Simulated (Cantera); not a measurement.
Charge: 1 mol CHF3, 0.61 mol H2, at 2525 K and 10000 Pa.

Cantera equilibrium calculation (NASA polynomials, part measured and part estimated; ideal gas, pure solids and liquids). Candidate condensed phases: C, C6H6, C7H8, C8H18; 95 gas species. Gases not in the tables: C2F6 and larger saturated fluorocarbons. Equilibrium is a limit: real reactors are often held back by kinetics, nucleation or transport.

Base state: HF 0.815, F 0.0923, CF2 0.0814, CF4 0.00574, CF 0.00325, CF3 0.00177, H 0.000155 (mole fractions); condensed: C(graphite).

### Question
What changes in the equilibrium state with this change: H2 from 0.61 to 2.4 mol?

### Answer
```
species             before     after
----------------  --------  --------
HF                   0.815     0.665
H2                 3.05e-6     0.284
H                 0.000155    0.0472
F                   0.0923  0.000247
CF2                 0.0814   5.82e-7
CF4                0.00574     <1e-9
CF3                0.00177     <1e-9
C2H2 (acetylene)   3.66e-8   0.00341
C(graphite), mol     0.749     0.968
```

### Question
What changes in the equilibrium state with this change: temperature from 2525 K to 2475 K?

### Answer
| species | before | after |
|---|---|---|
| HF | 0.815 | 0.826 |
| CF2 | 0.0814 | 0.0821 |
| F | 0.0923 | 0.0778 |
| CF4 | 0.00574 | 0.00983 |
| H | 0.000155 | 0.000105 |
| CF | 0.00325 | 0.00235 |
| CF3 | 0.00177 | 0.00213 |
| C(graphite), mol | 0.749 | 0.741 |

### Question
What changes in the equilibrium state with this change: H2 from 0.61 to 0.79 mol?

### Answer
```json
[
 {"species": "HF", "before": "0.815", "after": "0.896"},
 {"species": "F", "before": "0.0923", "after": "0.0626"},
 {"species": "CF2", "before": "0.0814", "after": "0.0374"},
 {"species": "CF4", "before": "0.00574", "after": "0.00121"},
 {"species": "CF3", "before": "0.00177", "after": "0.000550"},
 {"species": "C(graphite), mol", "before": "0.749", "after": "0.881"}
]
```
